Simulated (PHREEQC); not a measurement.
PHREEQC input (ion-association model, phreeqc.dat):

```
SOLUTION 1
  temp 20
  units mmol/kgw
  pH 7 charge
  S(6) 11.09
  Zn 0.78
  Mg 0.31
END
```

Output:

```
Initial solution 1.

-----------------------------Solution composition------------------------------

	Elements           Molality       Moles

	Mg                3.100e-04   3.100e-04
	S(6)              1.109e-02   1.109e-02
	Zn                7.800e-04   7.800e-04

----------------------------Description of solution----------------------------

                                       pH  =   1.868      Charge balance
                                       pe  =   4.000
    Specific Conductance (µS/cm,  20°C)  = 5253
                        Density (g/cm³)  =   0.99908
                               Volume (L)  =   1.00206
                        Activity of water  =   1.000
                 Ionic strength (mol/kgw)  =   2.367e-02
                       Mass of water (kg)  =   1.000e+00
                 Total alkalinity (eq/kg)  =  -2.000e-02
                       Temperature (°C)  =  20.00
                  Electrical balance (eq)  =   9.160e-13
 Percent error, 100*(Cat-|An|)/(Cat+|An|)  =   0.00
                               Iterations  =   9
                                  Total H  = 1.110324e+02
                                  Total O  = 5.555058e+01

----------------------------Distribution of species----------------------------

                                               Log       Log       Log    mole V
   Species          Molality    Activity  Molality  Activity     Gamma  cm³/mol

   H+              1.532e-02   1.354e-02    -1.815    -1.868    -0.054      0.00
   OH-             5.883e-13   5.052e-13   -12.230   -12.297    -0.066     -4.19
   H2O             5.551e+01   9.995e-01     1.744    -0.000     0.000     18.05
H(0)          2.717e-15
   H2              1.359e-15   1.366e-15   -14.867   -14.865     0.002     28.61
Mg            3.100e-04
   Mg+2            2.210e-04   1.275e-04    -3.656    -3.895    -0.239    -21.30
   MgSO4           8.902e-05   8.950e-05    -4.051    -4.048     0.002      5.63
   MgOH+           2.470e-14   2.158e-14   -13.607   -13.666    -0.059     (0)
O(0)          0.000e+00
   O2              0.000e+00   0.000e+00   -64.295   -64.292     0.002     29.98
S(6)          1.109e-02
   SO4-2           6.065e-03   3.414e-03    -2.217    -2.467    -0.250     14.24
   HSO4-           4.680e-03   4.040e-03    -2.330    -2.394    -0.064     40.02
   ZnSO4           2.316e-04   2.329e-04    -3.635    -3.633     0.002     22.58
   MgSO4           8.902e-05   8.950e-05    -4.051    -4.048     0.002      5.63
   Zn(SO4)2-2      1.210e-05   6.721e-06    -4.917    -5.173    -0.255    -17.02
Zn            7.800e-04
   Zn+2            5.363e-04   3.026e-04    -3.271    -3.519    -0.249    -24.68
   ZnSO4           2.316e-04   2.329e-04    -3.635    -3.633     0.002     22.58
   Zn(SO4)2-2      1.210e-05   6.721e-06    -4.917    -5.173    -0.255    -17.02
   ZnOH+           1.928e-11   1.665e-11   -10.715   -10.779    -0.064     (0)
   Zn(OH)2         2.063e-17   2.075e-17   -16.685   -16.683     0.002     (0)
   Zn(OH)3-        5.609e-27   4.842e-27   -26.251   -26.315    -0.064     (0)
   Zn(OH)4-2       1.020e-37   5.664e-38   -36.992   -37.247    -0.255     (0)

------------------------------Saturation indices-------------------------------

  Phase               SI** log IAP   log K(293 K,   1 atm)

  H2(g)           -11.78    -14.86   -3.09  H2
  H2O(g)           -1.63     -0.00    1.63  H2O
  O2(g)           -61.44    -64.29   -2.85  O2
  Zn(OH)2(e)      -11.28      0.22   11.50  Zn(OH)2

**For a gas, SI = log10(fugacity). Fugacity = pressure * phi / 1 atm.
  For ideal gases, phi = 1.
```

No solid was allowed to form. Rows of some solids may be left out of the saturation table. The pe isn't typed and stays at its default of 4, so the indices of metals, sulfur and redox gases mean little.
